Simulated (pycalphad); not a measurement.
Computed with pycalphad from the COST 507 light-alloy database (1999), at 1 atm. The data set is of 1999 and partly superseded. Phase fractions are per mole of atoms.

Q: Give the equilibrium state of Al-7.56N (at.%) at 1210 K.

A: liquid, fraction 0.850, with 0.05 N at.%; ALN, fraction 0.150, with 50.0 N at.%.

Q: Give the equilibrium state of Al-7.56N (at.%) at 930 K.

A: 
```
T = 930.00 K, P = 101325 Pa, N = 1 mol of atoms
G = -58650 J/mol, H = -6715 J/mol, S = 55.84 J/(mol K)  (SER reference)
chemical potentials (J/mol): Al -37640, N -315543
phase             fraction      x(Al)       x(N)
FCC_A1              0.8488     1.0000      1e-14
ALN                 0.1512     0.5000     0.5000
```

Database names, with the compositions (at.%) that they take in these runs: ALN: Al 50 N 50. FCC_A1 is fcc.
